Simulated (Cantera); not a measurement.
An isothermal, constant-pressure homogeneous reactor starts with 0.569 % C2H6, 4.55 % O2, 94.9 % N2, equivalence ratio 0.44, at 1573 K and 5.63 atm.

Model: GRI-Mech 3.0 (53 species, 325 reactions), integrated in Cantera. The temperature is held fixed by assumption; the heat of reaction is taken as removed at once.

One state of this run: x C2H6 = <1e-12; x O2 = 0.0257; x CH2 = <1e-12; x H2 = 1.86e-5; x C2H2 = <1e-12; x N2O = 2.83e-6. x: mole fraction; the columns are a selection and need not sum to one.

**Question.** Which value of t (s) does it belong to?
A. 0.119
B. 0.000200
C. 0.000580
D. 0.00488

**Answer.** C, 0.000580
